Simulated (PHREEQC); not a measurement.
PHREEQC input (ion-association model, wateq4f.dat):

```
SOLUTION 1
  temp 25
  units mmol/kgw
  pH 7 charge
  B 4.7
  K 0.155
END
```

Output (species under 1e-10 mol/kgw left out):

```
Initial solution 1.

-----------------------------Solution composition------------------------------

	Elements           Molality       Moles

	B                 4.700e-03   4.700e-03
	K                 1.550e-04   1.550e-04

----------------------------Description of solution----------------------------

                                       pH  =   7.765      Charge balance
                                       pe  =   4.000
                        Activity of water  =   1.000
                 Ionic strength (mol/kgw)  =   1.550e-04
                       Mass of water (kg)  =   1.000e+00
                 Total alkalinity (eq/kg)  =   1.550e-04
                       Temperature (°C)  =  25.00
                  Electrical balance (eq)  =  -2.191e-15
 Percent error, 100*(Cat-|An|)/(Cat+|An|)  =  -0.00
                               Iterations  =   8
                                  Total H  = 1.110264e+02
                                  Total O  = 5.552032e+01

----------------------------Distribution of species----------------------------

                                               Log       Log       Log    mole V
   Species          Molality    Activity  Molality  Activity     Gamma  cm³/mol

   OH-             5.909e-07   5.825e-07    -6.228    -6.235    -0.006     (0)
   H+              1.743e-08   1.719e-08    -7.759    -7.765    -0.006      0.00
   H2O             5.551e+01   9.999e-01     1.744    -0.000     0.000     18.07
B             4.700e-03
   H3BO3           4.546e-03   4.546e-03    -2.342    -2.342     0.000     (0)
   H2BO3-          1.544e-04   1.522e-04    -3.811    -3.818    -0.006     (0)
K             1.550e-04
   K+              1.550e-04   1.528e-04    -3.810    -3.816    -0.006     (0)

------------------------------Saturation indices-------------------------------

  Phase               SI** log IAP   log K(298 K,   1 atm)

  H2(g)           -23.53    -26.68   -3.15  H2
  H2O(g)           -1.51     -0.00    1.51  H2O
  O2(g)           -36.13    -39.02   -2.89  O2

**For a gas, SI = log10(fugacity). Fugacity = pressure * phi / 1 atm.
  For ideal gases, phi = 1.
```

This is a speciation only: nothing precipitates in the calculation. Species that the database lacks are ignored. Rows of some solids may be left out of the saturation table. The pe isn't typed and stays at its default of 4, so the indices of metals, sulfur and redox gases mean little.
